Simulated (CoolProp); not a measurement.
A single-stage vapour-compression cycle with the fluid: evaporating at 204.15 K (dew point), condensing at 233.15 K (bubble point), superheat 5 K, subcooling 2 K, compressor efficiency 0.85, no pressure losses. The same conditions are run with several fluids, on thermodynamics alone (safety and materials aside).

Computed with CoolProp (reference Helmholtz-energy equation of state of each fluid (propylene: Lemmon 2013; R1234yf: Lemmon 2022; CH3F (R41): Lemmon 2006; nitrous oxide: Lemmon 2006; ethane: Bücker 2006; carbonyl sulfide: Lemmon 2006)).

### Question
Rank propylene, R1234yf, CH3F (R41), nitrous oxide, ethane, carbonyl sulfide by cooling COP, highest first.

### Answer
R1234yf (5.43), propylene (5.40), carbonyl sulfide (5.26), ethane (5.21), CH3F (R41) (5.15), nitrous oxide (5.10)

| fluid | pressure ratio | discharge temperature (K) | refrigerating effect (kJ/kg) | volumetric capacity (kJ/m³) |
|---|---|---|---|---|
| propylene | 4.15 | 268.7 | 409 | 343 |
| R1234yf | 5.23 | 252.8 | 173 | 136 |
| CH3F (R41) | 3.48 | 290.0 | 423 | 1440 |
| nitrous oxide | 3.28 | 287.1 | 307 | 2340 |
| ethane | 2.98 | 265.5 | 398 | 1910 |
| carbonyl sulfide | 4.11 | 296.6 | 292 | 395 |
